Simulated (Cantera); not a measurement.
## Dilute partial oxidation

An isothermal, constant-pressure homogeneous reactor starts with 0.228 % C2H4, 0.743 % O2, 99.0 % N2, equivalence ratio 0.92, at 1050 K and 0.987 atm.

Cantera simulation using GRI-Mech 3.0 (53 species, 325 reactions); the numbers are that mechanism's predictions, not measurements. GRI-Mech 3.0 was tuned for natural gas; its chemistry of ethylene as a main component is partial and can be far from experiment.

| t (s) | x C2H4 | x O2 | x HCN | x CH4 | x HO2 |
|---|---|---|---|---|---|
| 1.00e-5 | 0.00228 | 0.00743 | <1e-12 | <1e-12 | <1e-12 |
| 6.47e-5 | 0.00228 | 0.00743 | <1e-12 | <1e-12 | <1e-12 |
| 0.000419 | 0.00228 | 0.00743 | <1e-12 | <1e-12 | <1e-12 |
| 0.00271 | 0.00228 | 0.00743 | <1e-12 | <1e-12 | <1e-12 |
| 0.0176 | 0.00228 | 0.00743 | <1e-12 | 3.89e-12 | 3.95e-11 |
| 0.114 | 3.18e-5 | 0.00311 | 1.60e-9 | 0.000122 | 1.95e-6 |
| 0.737 | <1e-12 | 0.000617 | 2.74e-11 | <1e-12 | 1.38e-7 |
| 4.77 | <1e-12 | 0.000594 | 1.50e-11 | <1e-12 | 4.80e-9 |
| 30.9 | <1e-12 | 0.000594 | 9.16e-12 | <1e-12 | 8.39e-11 |
| 200 | <1e-12 | 0.000594 | 1.95e-12 | <1e-12 | 2.23e-11 |
x: mole fraction; the columns are a selection and need not sum to one.

Equilibrium at this temperature and pressure: C2H4 <1e-12, O2 0.000593, HCN <1e-12, CH4 <1e-12, HO2 5.21e-12 (gas phase only).
